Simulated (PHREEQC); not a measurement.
Part of a PHREEQC output (ion-association model, wateq4f.dat) (species under 1e-09 mol/kgw left out):

```
Initial solution 1.

-----------------------------Solution composition------------------------------

	Elements           Molality       Moles

	B                 2.400e-05   2.400e-05
	F                 9.600e-05   9.600e-05
	K                 5.100e-04   5.100e-04
	N(5)              1.200e-02   1.200e-02
	Na                1.200e-02   1.200e-02
	P                 5.100e-04   5.100e-04

----------------------------Description of solution----------------------------

                                       pH  =   4.141      Charge balance
                                       pe  =   4.000
                        Activity of water  =   1.000
                 Ionic strength (mol/kgw)  =   1.259e-02
                       Mass of water (kg)  =   1.000e+00
                 Total alkalinity (eq/kg)  =  -9.600e-05
                       Temperature (°C)  =  41.00
                  Electrical balance (eq)  =   1.357e-16
 Percent error, 100*(Cat-|An|)/(Cat+|An|)  =   0.00
                               Iterations  =   9
                                  Total H  = 1.110136e+02
                                  Total O  = 5.554433e+01

----------------------------Distribution of species----------------------------

                                               Log       Log       Log    mole V
   Species          Molality    Activity  Molality  Activity     Gamma  cm³/mol

   H+              8.003e-05   7.229e-05    -4.097    -4.141    -0.044      0.00
   H2O             5.551e+01   9.996e-01     1.744    -0.000     0.000     18.16
B             2.400e-05
   H3BO3           2.400e-05   2.407e-05    -4.620    -4.619     0.001     (0)
F             9.600e-05
   F-              8.461e-05   7.504e-05    -4.073    -4.125    -0.052     (0)
   HF              1.092e-05   1.095e-05    -4.962    -4.961     0.001     (0)
   NaF             4.601e-07   4.614e-07    -6.337    -6.336     0.001     (0)
   HF2-            3.905e-09   3.464e-09    -8.408    -8.460    -0.052     (0)
K             5.100e-04
   K+              5.100e-04   4.525e-04    -3.292    -3.344    -0.052     (0)
N(5)          1.200e-02
   NO3-            1.200e-02   1.062e-02    -1.921    -1.974    -0.053     (0)
Na            1.200e-02
   Na+             1.200e-02   1.069e-02    -1.921    -1.971    -0.050     (0)
   NaF             4.601e-07   4.614e-07    -6.337    -6.336     0.001     (0)
   NaHPO4-         9.812e-09   8.764e-09    -8.008    -8.057    -0.049     (0)
P             5.100e-04
   H2PO4-          5.036e-04   4.498e-04    -3.298    -3.347    -0.049     (0)
   H3PO4           5.721e-06   5.738e-06    -5.243    -5.241     0.001     (0)
   HPO4-2          6.647e-07   4.206e-07    -6.177    -6.376    -0.199     (0)
   NaHPO4-         9.812e-09   8.764e-09    -8.008    -8.057    -0.049     (0)

------------------------------Saturation indices-------------------------------

  Phase               SI** log IAP   log K(314 K,   1 atm)

  H2(g)           -16.28    -19.50   -3.22  H2
  H2O(g)           -1.12     -0.00    1.12  H2O
  O2(g)           -45.50    -48.48   -2.99  O2

**For a gas, SI = log10(fugacity). Fugacity = pressure * phi / 1 atm.
  For ideal gases, phi = 1.
```

**Question.** What share of the F does its main species hold, and what mean charge does dissolved F carry?

**Answer.** F- holds 88 % of the F; over all its species the charge per F is -0.88.

Precipitation was switched off in this run. Complexes and solids missing from the database can't appear. H3PO4, which wateq4f.dat lacks, is added to it with the constant of phreeqc.dat. Constants without temperature data keep their 25 °C values here. Real BF4- forms and hydrolyses slowly; the run takes it at equilibrium. Rows of some solids may be left out of the saturation table. The pe isn't typed and stays at its default of 4, so the indices of metals, sulfur and redox gases mean little. Solids whose constants lack an enthalpy keep their 25 °C log K in the table.
